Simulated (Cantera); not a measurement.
A closed system holds: 1 mol acetone, 0.2 mol NH₃, 9.1 mol H₂, held at 2573.15 K and 570 Pa.

Method: chemical equilibrium by Gibbs-energy minimisation in Cantera with the NASA 1993 tables (ideal gas, pure condensed phases). Candidate condensed phases: C, C₆H₆, C₇H₈, C₈H₁₈, H₂O; 136 gas species. The feed counts by its element totals alone. The numbers say what is thermodynamically allowed, not how fast it happens.

Base state: H₂ 0.576, H 0.345, CO 0.0612, C₂H₂ (acetylene) 0.00840, HCN 0.00396, N₂ 0.00381, HNC 0.000504, C₂H 0.000421 (mole fractions); condensed: C(graphite).

What changes in the equilibrium state with this change: temperature from 2573.15 K to 2975 K?


| species | before | after |
|---|---|---|
| H | 0.345 | 0.760 |
| H₂ | 0.576 | 0.154 |
| CO | 0.0612 | 0.0438 |
| C₃ | 0.000263 | 0.0178 |
| C₄ | 2.18e-7 | 4.21e-5 |
| C₅ | 1.07e-6 | 0.000171 |
| C₂ | 2.46e-5 | 0.00239 |
| C | 7.75e-5 | 0.00526 |
| CH | 4.54e-6 | 7.30e-5 |
| C(graphite), mol | 1.62 | 0 |
